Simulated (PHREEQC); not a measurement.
Solution (60 °C): 0.0082 mol CaCl2, 0.00088 mol BaCl2 and 2.9e-05 mol H4SiO4 per kg of water. Closed to the air; pH follows from the charge balance.

The numbers come from PHREEQC with the ion-association model, wateq4f.dat.

### Question
Give the saturation index SI = log(IAP/K) of Quartz (SiO2), Chalcedony (SiO2), SiO2(a) (SiO2), before anything precipitates. Which could form?

### Answer
Quartz -1.02; Chalcedony -1.35; SiO2(a) -2.08. All of them are undersaturated. (pH 6.48.)

Constants without temperature data keep their 25 °C values here.
